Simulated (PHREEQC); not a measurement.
Model water analysis in mg/L, 25 °C, pH 7.83, pe 10.8: Na 48.3; K 6.18; Ca 10.9; Mg 0.613; Cl 24.4; S(6) as SO4 13.5; Alkalinity as HCO3 114; Ba 0.407; N(5) as NO3 0.0274; Br 1.51.

Valence states are taken as typed.

The numbers come from PHREEQC with the ion-association model, phreeqc.dat.

No solid was allowed to form.

Estimate the specific conductance.

specific conductance 293 µS/cm.

In which forms is S present?

SO4-2 96 %, CaSO4 2.7 %, NaSO4- 0.8 % of the S.

Examples of supersaturated solids here: Barite. Others may be too. Complexes and solids missing from the database can't appear.
